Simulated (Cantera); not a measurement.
Charge: 1 mol C₃H₈, 0.035 mol NH₃, 13 mol H₂, 0.033 mol H₂O, held at 2475 K and 0.0610 bar.

Cantera equilibrium calculation (NASA polynomials, part measured and part estimated; ideal gas, pure solids and liquids). Candidate condensed phases: C, C₆H₆, C₇H₈, C₈H₁₈, H₂O; 136 gas species. Kinetics and transport are ignored.

Base state: H₂ 0.901, H 0.0865, C₂H₂ (acetylene) 0.00876, CO 0.00184, HCN 0.00115, N₂ 0.000333, HNC 0.000131, C₂H 5.72e-5 (mole fractions); condensed: C(graphite).

### Question
What changes in the equilibrium state with this change: C₃H₈ replaced by acetone?

### Answer
| species | before | after |
|---|---|---|
| H₂ | 0.901 | 0.848 |
| H | 0.0865 | 0.0839 |
| CO | 0.00184 | 0.0578 |
| CH₃ | 1.34e-5 | 1.23e-5 |
| C₄H₂ | 3.52e-5 | 3.31e-5 |
| C(graphite), mol | 2.62 | 1.64 |
The feed counts by its element totals alone.

### Question
What changes in the equilibrium state with this change: pressure from 0.0610 bar to 1.00 bar?

### Answer
```tsv
species	before	after
H₂	0.901	0.965
H	0.0865	0.0221
C₂H₂ (acetylene)	0.00876	0.00938
CH₄	7.74e-6	0.000145
CH₃	1.34e-5	6.03e-5
C₂H	5.72e-5	1.46e-5
C₄H₂	3.52e-5	3.76e-5
HNC	0.000131	0.000137
C(graphite), mol	2.62	2.61
```
